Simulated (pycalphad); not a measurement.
An equivalent pycalphad script:

```python
from pycalphad import Database, equilibrium, calculate, variables as v
import numpy as np
db = Database('COST507.tdb')
comps = ['CU', 'SI', 'VA']
phases = ['BCC_A2', 'CU19SI6_ETA', 'CU33SI7_DELTA', 'CU4SI_EPSILON', 'CU56SI11_GAMMA', 'DIAMOND_A4', 'FCC_A1', 'HCP_A3', 'LIQUID']
eq = equilibrium(db, comps, phases, {v.X('SI'): 0.497, v.T: np.arange(2350, 499, -50), v.P: 101325, v.N: 1}, output=['HM', 'SM'])
```

Computed with pycalphad from the COST 507 light-alloy database (1999), at 1 atm. The data set is of 1999 and partly superseded. Phase fractions are per mole of atoms. Diffusion is slow at the low end, where real alloys seldom reach equilibrium.

Results at three of the temperatures:

```
T = 1050.00 K, P = 101325 Pa, N = 1 mol of atoms
G = -44773 J/mol, H = 20842 J/mol, S = 62.49 J/(mol K)  (SER reference)
chemical potentials (J/mol): Cu -56623, Si -32780
phase             fraction      x(Cu)      x(Si)
CU19SI6_ETA         0.6618     0.7600     0.2400
DIAMOND_A4          0.3382       none     1.0000
```

```
T = 750.00 K, P = 101325 Pa, N = 1 mol of atoms
G = -27322 J/mol, H = 12745 J/mol, S = 53.42 J/(mol K)  (SER reference)
chemical potentials (J/mol): Cu -35112, Si -19438
phase             fraction      x(Cu)      x(Si)
CU19SI6_ETA         0.6618     0.7600     0.2400
DIAMOND_A4          0.3382       none     1.0000
```

```
T = 550.00 K, P = 101325 Pa, N = 1 mol of atoms
G = -17400 J/mol, H = 7598 J/mol, S = 45.45 J/(mol K)  (SER reference)
chemical potentials (J/mol): Cu -22560, Si -12177
phase             fraction      x(Cu)      x(Si)
CU19SI6_ETA         0.6618     0.7600     0.2400
DIAMOND_A4          0.3382       none     1.0000
```

Changes of the phase set, refined by bisection:

```csv
T (K),phases above,phases below
1337.8,liquid,diamond (Si) + liquid
1073.7,diamond (Si) + liquid,CU19SI6_ETA + diamond (Si)
```

Database names, with the compositions (at.%) that they take in these runs: CU19SI6_ETA: Cu 76 Si 24. DIAMOND_A4 is diamond (Si). An entry "none" or "no" means that the model of the phase leaves that element out. The hcp model here describes the intermediate κ phase of Cu-Si.
